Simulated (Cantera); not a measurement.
A closed system holds: 1 mol C2F6, 0.49 mol HCl, at 2275 K and 1000 Pa.

Cantera equilibrium calculation (NASA polynomials, part measured and part estimated; ideal gas, pure solids and liquids). Candidate condensed phases: C, C6H6, C7H8, C8H18; 118 gas species. The feed counts by its element totals alone. Gases not in the tables: C2F6 and larger saturated fluorocarbons. The numbers say what is thermodynamically allowed, not how fast it happens.

Base state: CF2 0.326, F 0.226, CF4 0.158, HF 0.138, Cl 0.137, CF3 0.0117, CF 0.00343, ClF 0.000154 (mole fractions); condensed: C(graphite).

Task: What changes in the equilibrium state with this change: temperature from 2275 K to 750 K?

Result: 
```json
[
 {"species": "CF4", "before": "0.158", "after": "0.726"},
 {"species": "HCl", "before": "0.000127", "after": "0.191"},
 {"species": "HF", "before": "0.138", "after": "0.0528"},
 {"species": "CF2", "before": "0.326", "after": "<1e-9"},
 {"species": "F", "before": "0.226", "after": "<1e-9"},
 {"species": "CF3", "before": "0.0117", "after": "<1e-9"},
 {"species": "Cl", "before": "0.137", "after": "4.01e-6"},
 {"species": "Cl2", "before": "5.43e-5", "after": "0.0219"},
 {"species": "CF", "before": "0.00343", "after": "<1e-9"},
 {"species": "ClF", "before": "0.000154", "after": "<1e-9"},
 {"species": "C2F2", "before": "1.22e-5", "after": "<1e-9"},
 {"species": "C(graphite), mol", "before": "0.224", "after": "0.522"}
]
```
Condensed phases not in the tables: fluorocarbon polymer.

Task: What changes in the equilibrium state with this change: temperature from 2275 K to 1100 K?

Result: 
```json
[
 {"species": "CF4", "before": "0.158", "after": "0.674"},
 {"species": "HF", "before": "0.138", "after": "0.164"},
 {"species": "Cl2", "before": "5.43e-5", "after": "0.0742"},
 {"species": "CF2", "before": "0.326", "after": "9.74e-8"},
 {"species": "F", "before": "0.226", "after": "5.59e-9"},
 {"species": "CF3", "before": "0.0117", "after": "9.70e-8"},
 {"species": "HCl", "before": "0.000127", "after": "0.0727"},
 {"species": "CClF3", "before": "7.26e-5", "after": "0.0107"},
 {"species": "Cl", "before": "0.137", "after": "0.00413"},
 {"species": "CF", "before": "0.00343", "after": "<1e-9"},
 {"species": "C2F2", "before": "1.22e-5", "after": "<1e-9"},
 {"species": "C(graphite), mol", "before": "0.224", "after": "0.579"}
]
```

Task: What changes in the equilibrium state with this change: pressure from 1000 Pa to 100000 Pa?

Result: 
```tsv
species	before	after
CF4	0.158	0.529
HF	0.138	0.198
Cl	0.137	0.173
CF2	0.326	0.0595
F	0.226	0.00966
CF3	0.0117	0.00919
CCl2F2	2.07e-8	5.98e-5
Cl2	5.43e-5	0.00860
C2Cl2	1.65e-7	2.62e-5
CClF3	7.26e-5	0.00715
HCl	0.000127	0.00539
C(graphite), mol	0.224	0.544
```
The tables' values for C2F4 are old estimates; treat these amounts as uncertain.
